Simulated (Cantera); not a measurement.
Predominance diagram of Fe at 1400 K against the partial pressures of O2 and SO2 (log10, bar). Standard-state values (1 bar) from the NASA 1993 polynomials, evaluated with Cantera. Candidates: Fe(γ), FeO(s), FeS(s), Fe2O3(s), Fe3O4(s). Only these pure phases compete in this equilibrium. FeO, FeS: taken at fixed stoichiometry.

```
log p(SO2) \ log p(O2)
        columns: -26, -24.6, -23.2, -21.7, -20.3, -18.9, -17.5, -16.1, -14.6, -13.2, -11.8, -10.4, -8.9, -7.5, -6.1, -4.7, -3.3, -1.8, -0.4, 1
      0  A A A A A A A A A A A A B B B B C C C C
   -1.7  A A A A A A A A A A D D B B B B C C C C
   -3.3  A A A A A A A A A D D E B B B B C C C C
     -5  A A A A A A A A D D E E B B B B C C C C
   -6.7  A A A A A A A D D E E E B B B B C C C C
   -8.3  A A A A A A D D F E E E B B B B C C C C
    -10  A A A A A D D F F E E E B B B B C C C C
  -11.7  A A A D D D F F F E E E B B B B C C C C
  -13.3  A A D D D F F F F E E E B B B B C C C C
    -15  A D D F F F F F F E E E B B B B C C C C
```

A: out of reach (another gas would pass 10 bar, or a non-metal would condense); B: Fe3O4(s); C: Fe2O3(s); D: FeS(s); E: FeO(s); F: Fe(γ).
